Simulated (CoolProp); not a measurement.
The fluid at 457.34 K and 0.688 MPa expands adiabatically to 0.0547 MPa with isentropic efficiency 0.7. The same conditions are run with several fluids, on thermodynamics alone (safety and materials aside).

Values from CoolProp's reference Helmholtz-energy equation of state of each fluid (R1224YDZ: Akasaka 2023; propane: Lemmon 2009; acetone: Lemmon 2006; R143a: Lemmon and Jacobsen 2000; carbonyl sulfide: Lemmon 2006).

Rank R1224YDZ, propane, acetone, R143a, carbonyl sulfide by work (kJ/kg), highest first.

propane (135), acetone (98.5), carbonyl sulfide (88.4), R143a (71.0), R1224YDZ (40.9)

```csv
fluid,final temperature (K),final density (kg/m³)
R1224YDZ,410.0,2.40
propane,393.4,0.740
acetone,386.0,1.00
R143a,392.9,1.41
carbonyl sulfide,336.4,1.18
```
